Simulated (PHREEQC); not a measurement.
PHREEQC input (Pitzer model, pitzer.dat):

```
SOLUTION 1
  temp 25
  units mol/kgw
  pH 7 charge
  Br 0.72
  Na 0.72
  S(6) 0.12
  Mg 0.12
END
```

Output (species under 1e-12 mol/kgw left out):

```
Initial solution 1.

-----------------------------Solution composition------------------------------

	Elements           Molality       Moles

	Br                7.200e-01   7.200e-01
	Mg                1.200e-01   1.200e-01
	Na                7.200e-01   7.200e-01
	S(6)              1.200e-01   1.200e-01

----------------------------Description of solution----------------------------

                                       pH  =   6.648      Charge balance
                                       pe  =   4.000
    Specific Conductance (µS/cm,  25°C)  = 66666
                        Density (g/cm³)  =   1.06598
                               Volume (L)  =   1.02115
                        Activity of water  =   0.973
                 Ionic strength (mol/kgw)  =   1.200e+00
                       Mass of water (kg)  =   1.000e+00
                 Total alkalinity (eq/kg)  =   1.755e-15
                       Temperature (°C)  =  25.00
                  Electrical balance (eq)  =  -3.122e-11
 Percent error, 100*(Cat-|An|)/(Cat+|An|)  =  -0.00
                               Iterations  =   9
                         Gamma iterations  =   4
                      Osmotic coefficient  =   0.90356
                         Density of water  =   0.99704
                                  Total H  = 1.110124e+02
                                  Total O  = 5.598622e+01

----------------------------Distribution of species----------------------------

                                                    MacInnes  MacInnes
                                MacInnes       Log       Log       Log    mole V
   Species          Molality    Activity  Molality  Activity     Gamma  cm³/mol

   H+              2.672e-07   2.247e-07    -6.573    -6.648    -0.075      0.00
   OH-             9.905e-08   4.383e-08    -7.004    -7.358    -0.354     -1.80
   H2O             5.551e+01   9.730e-01     1.744    -0.012     0.000     18.07
Br            7.200e-01
   Br-             7.200e-01   4.508e-01    -0.143    -0.346    -0.203     25.52
Mg            1.200e-01
   Mg+2            1.200e-01   3.079e-02    -0.921    -1.512    -0.591    -20.06
   MgOH+           4.082e-07   2.070e-07    -6.389    -6.684    -0.295     (0)
Na            7.200e-01
   Na+             7.200e-01   5.097e-01    -0.143    -0.293    -0.150     -0.20
S(6)          1.200e-01
   SO4-2           1.200e-01   6.862e-03    -0.921    -2.164    -1.243     19.72
   HSO4-           2.400e-07   1.469e-07    -6.620    -6.833    -0.213     41.18

------------------------------Saturation indices-------------------------------

  Phase               SI** log IAP   log K(298 K,   1 atm)

  Brucite          -5.35    -16.23  -10.88  Mg(OH)2
  Epsomite         -1.91     -3.76   -1.85  MgSO4:7H2O
  H2O(g)           -1.51     -0.01    1.50  H2O
  Hexahydrite      -2.18     -3.75   -1.57  MgSO4:6H2O
  Kieserite        -3.42     -3.69   -0.27  MgSO4:H2O
  Leonhardite      -2.84     -3.72   -0.89  MgSO4:4H2O
  Mirabilite       -1.63     -2.87   -1.24  Na2SO4:10H2O
  Pentahydrite     -2.45     -3.73   -1.28  MgSO4:5H2O
  Thenardite       -2.45     -2.75   -0.30  Na2SO4

**For a gas, SI = log10(fugacity). Fugacity = pressure * phi / 1 atm.
  For ideal gases, phi = 1.
```

Precipitation was switched off in this run. Rows of some solids may be left out of the saturation table. The pe isn't typed and stays at its default of 4, so the indices of metals, sulfur and redox gases mean little.
